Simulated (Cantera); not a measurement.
Source: NASA polynomial tables (part measured, part estimated), evaluated in Cantera. Values are per mole of reaction as written; species without (g) are pure solids or liquids, kept so even where they would boil at 1 bar.

Question: Between 350 and 950 K, where is each reaction favourable under standard conditions?
- MgO + NO₂(g) + H₂(g) = NO(g) + Mg(OH)₂

Answer: 
- MgO + NO₂(g) + H₂(g) = NO(g) + Mg(OH)₂: ΔG° is -223 kJ at 350 K and -153 kJ at 950 K; it stays negative (K > 1). ΔH° is -259 kJ and ΔS° -111 J/K at 950 K.
